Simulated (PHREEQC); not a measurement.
PHREEQC input (Pitzer model, pitzer.dat):

```
SOLUTION 1
  temp 25
  units mol/kgw
  pH 7 charge
  Cl 1.95
  Na 1.95
  Si 6.5e-05
END
```

Output (species under 1e-10 mol/kgw left out):

```
Initial solution 1.

-----------------------------Solution composition------------------------------

	Elements           Molality       Moles

	Cl                1.950e+00   1.950e+00
	Na                1.950e+00   1.950e+00
	Si                6.500e-05   6.500e-05

----------------------------Description of solution----------------------------

                                       pH  =   6.572      Charge balance
                                       pe  =   4.000
    Specific Conductance (µS/cm,  25°C)  = 131515
                        Density (g/cm³)  =   1.07031
                               Volume (L)  =   1.04080
                        Activity of water  =   0.933
                 Ionic strength (mol/kgw)  =   1.950e+00
                       Mass of water (kg)  =   1.000e+00
                 Total alkalinity (eq/kg)  =   1.685e-16
                       Temperature (°C)  =  25.00
                  Electrical balance (eq)  =  -2.026e-11
 Percent error, 100*(Cat-|An|)/(Cat+|An|)  =  -0.00
                               Iterations  =  12
                         Gamma iterations  =   5
                      Osmotic coefficient  =   0.98132
                         Density of water  =   0.99704
                                  Total H  = 1.110127e+02
                                  Total O  = 5.550648e+01

----------------------------Distribution of species----------------------------

                                                    MacInnes  MacInnes
                                MacInnes       Log       Log       Log    mole V
   Species          Molality    Activity  Molality  Activity     Gamma  cm³/mol

   H+              2.028e-07   2.681e-07    -6.693    -6.572     0.121      0.00
   OH-             7.357e-08   3.524e-08    -7.133    -7.453    -0.320     -0.70
   H2O             5.551e+01   9.334e-01     1.744    -0.030     0.000     18.07
Cl            1.950e+00
   Cl-             1.950e+00   1.120e+00     0.290     0.049    -0.241     19.28
Na            1.950e+00
   Na+             1.950e+00   1.511e+00     0.290     0.179    -0.111      0.12
Si            6.500e-05
   H4SiO4          6.487e-05   8.089e-05    -4.188    -4.092     0.096     52.08
   H3SiO4-         1.292e-07   4.449e-08    -6.889    -7.352    -0.463     29.26

------------------------------Saturation indices-------------------------------

  Phase               SI** log IAP   log K(298 K,   1 atm)

  Chalcedony       -0.48     -4.03   -3.55  SiO2
  H2O(g)           -1.53     -0.03    1.50  H2O
  Halite           -1.35      0.23    1.58  NaCl
  Quartz           -0.05     -4.03   -3.98  SiO2
  SiO2(a)          -1.37     -4.03   -2.66  SiO2

**For a gas, SI = log10(fugacity). Fugacity = pressure * phi / 1 atm.
  For ideal gases, phi = 1.
```

No solid was allowed to form. Species that the database lacks are ignored. In brines, pH and single-ion activities rest on the MacInnes convention. Rows of some solids may be left out of the saturation table. The pe isn't typed and stays at its default of 4, so the indices of metals, sulfur and redox gases mean little.
